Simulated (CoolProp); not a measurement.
A single-stage vapour-compression cycle with the fluid: evaporating at 264.15 K (dew point), condensing at 319.15 K (bubble point), superheat 8 K, subcooling 5 K, compressor efficiency 0.65, no pressure losses. The same conditions are run with several fluids, on thermodynamics alone (safety and materials aside).

Model: reference Helmholtz-energy equation of state of each fluid (R245ca: Zhou 2016; R11: Jacobsen 1992; R1233zd(E): Akasaka 2022; C3F8 (R218): Lemmon 2006; isopentane: Lemmon 2006; R125: Lemmon 2005), in CoolProp.

```
fluid        cooling COP  pressure ratio  discharge temperature (K)  refrigerating effect (kJ/kg)  volumetric capacity (kJ/m³)
-----------  -----------  --------------  -------------------------  ----------------------------  ---------------------------
R245ca                 ?            9.75                      344.1                           161                          210
R11                 2.71            7.80                          ?                           154                          254
R1233zd(E)          2.62            8.10                      350.1                           154                            ?
C3F8 (R218)         1.80            4.81                      320.5                          43.7                         1230
isopentane          2.59            7.92                          ?                           270                          201
R125                2.05               ?                      340.3                          79.6                         2380
```

Question: Fill in the missing entries.

Answer: 
- R245ca, cooling COP: 2.58
- R11, discharge temperature (K): 371.2
- R1233zd(E), volumetric capacity (kJ/m³): 291
- isopentane, discharge temperature (K): 337.6
- R125, pressure ratio: 4.63
